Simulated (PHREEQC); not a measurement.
A made-up water analysis in mg/L, 35 °C, pH 6.36, pe 0.3: Na 363; K 9.19; Ca 384; Mg 129; Cl 378; S(6) as SO4 699; Alkalinity as HCO3 1190; Ba 1.89; Fe(2) 9.24; N(-3) as NH4 7.37.

Valence states are taken as typed.

Computed with PHREEQC (ion-association model, phreeqc.dat).

This is a speciation only: nothing precipitates in the calculation.

**Question.** Order these Ba species by the share of Ba that they hold, largest first: BaSO4, Ba+2, BaHCO3+.

**Answer.** Ba+2 (65 %), BaSO4 (29 %), BaHCO3+ (6.7 %)

The pH is 6.36 and the ionic strength 0.0553 mol/kgw. Saturation is exceeded, for instance for Barite, Siderite; the values hold only as long as no solid forms.
